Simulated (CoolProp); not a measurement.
1-butene at 215.17 K and 0.00624 MPa is throttled through a valve to 0.00401 MPa with no heat exchange. Each further row changes one setting.

Model: reference Helmholtz-energy equation of state, Lemmon 2005, in CoolProp. It is a short technical equation, of lower accuracy than the large ones.

```
case                         temperature change (K)  final density (kg/m³)
---------------------------  ----------------------  ---------------------
as stated                                      -0.2                  0.126
outlet pressure 0.0012 MPa                     -0.5                 0.0378
outlet pressure 0.00521 MPa                    -0.1                  0.164
```
